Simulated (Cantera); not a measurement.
An adiabatic, constant-volume homogeneous reactor starts with CH₄ : C₂H₆ : C₃H₈ : O₂ : N₂ = 1 : 0.13 : 0.055 : 1.24 : 4.67 (molar parts), at 1100 K and 1050 Torr. Integrator tolerance rtol = 1e-08.

Cantera simulation using GRI-Mech 3.0 (53 species, 325 reactions); the numbers are that mechanism's predictions, not measurements.

Q: What does this change do: N2 4.67 to 13 parts?

A: 
```
quantity                                                              before                                      after
---------------------------------  -----------------------------------------  -----------------------------------------
time of steepest temperature rise                                    13.8 ms                                    32.4 ms
temperature at 4.00 s                                                 2402 K                                     1823 K
equilibrium temperature                                               2402 K                                     1823 K
x(CH₄) at 4.00 s                   6.65e-10 (gas-phase equilibrium 7.51e-10)    1.52e-9 (gas-phase equilibrium 1.71e-9)
x(C₂H₆) at 4.00 s                      <1e-12 (gas-phase equilibrium <1e-12)      <1e-12 (gas-phase equilibrium <1e-12)
x(C₃H₈) at 4.00 s                      <1e-12 (gas-phase equilibrium <1e-12)      <1e-12 (gas-phase equilibrium <1e-12)
x(CH₂O) at 4.00 s                    4.29e-8 (gas-phase equilibrium 4.29e-8)    7.92e-9 (gas-phase equilibrium 7.92e-9)
x(NO₂) at 4.00 s                   1.61e-10 (gas-phase equilibrium 1.61e-10)      <1e-12 (gas-phase equilibrium <1e-12)
x(H₂O₂) at 4.00 s                    1.23e-9 (gas-phase equilibrium 1.23e-9)  1.77e-12 (gas-phase equilibrium 1.77e-12)
```

Q: What does this change do: CH4 1 to 1.4 parts?

A: 
```json
[
 {"quantity": "time of steepest temperature rise", "before": "13.8 ms", "after": "20.8 ms"},
 {"quantity": "temperature at 4.00 s", "before": "2402 K", "after": "2020 K"},
 {"quantity": "equilibrium temperature", "before": "2402 K", "after": "2020 K"},
 {"quantity": "x(CH₄) at 4.00 s", "before": "6.65e-10 (gas-phase equilibrium 7.51e-10)", "after": "3.03e-8 (gas-phase equilibrium 3.48e-8)"},
 {"quantity": "x(C₂H₆) at 4.00 s", "before": "<1e-12 (gas-phase equilibrium <1e-12)", "after": "<1e-12 (gas-phase equilibrium <1e-12)"},
 {"quantity": "x(C₃H₈) at 4.00 s", "before": "<1e-12 (gas-phase equilibrium <1e-12)", "after": "<1e-12 (gas-phase equilibrium <1e-12)"},
 {"quantity": "x(CH₂O) at 4.00 s", "before": "4.29e-8 (gas-phase equilibrium 4.29e-8)", "after": "6.96e-8 (gas-phase equilibrium 6.96e-8)"},
 {"quantity": "x(NO₂) at 4.00 s", "before": "1.61e-10 (gas-phase equilibrium 1.61e-10)", "after": "<1e-12 (gas-phase equilibrium <1e-12)"},
 {"quantity": "x(H₂O₂) at 4.00 s", "before": "1.23e-9 (gas-phase equilibrium 1.23e-9)", "after": "7.99e-12 (gas-phase equilibrium 7.99e-12)"}
]
```

Q: What does this change do: C3H8 0.055 to 0.1 parts?

A: 
| quantity | before | after |
|---|---|---|
| time of steepest temperature rise | 13.8 ms | 15.1 ms |
| temperature at 4.00 s | 2402 K | 2302 K |
| equilibrium temperature | 2402 K | 2302 K |
| x(CH₄) at 4.00 s | 6.65e-10 (gas-phase equilibrium 7.51e-10) | 1.96e-9 (gas-phase equilibrium 2.22e-9) |
| x(C₂H₆) at 4.00 s | <1e-12 (gas-phase equilibrium <1e-12) | <1e-12 (gas-phase equilibrium <1e-12) |
| x(C₃H₈) at 4.00 s | <1e-12 (gas-phase equilibrium <1e-12) | <1e-12 (gas-phase equilibrium <1e-12) |
| x(CH₂O) at 4.00 s | 4.29e-8 (gas-phase equilibrium 4.29e-8) | 5.21e-8 (gas-phase equilibrium 5.21e-8) |
| x(NO₂) at 4.00 s | 1.61e-10 (gas-phase equilibrium 1.61e-10) | 2.66e-11 (gas-phase equilibrium 2.66e-11) |
| x(H₂O₂) at 4.00 s | 1.23e-9 (gas-phase equilibrium 1.23e-9) | 3.47e-10 (gas-phase equilibrium 3.47e-10) |
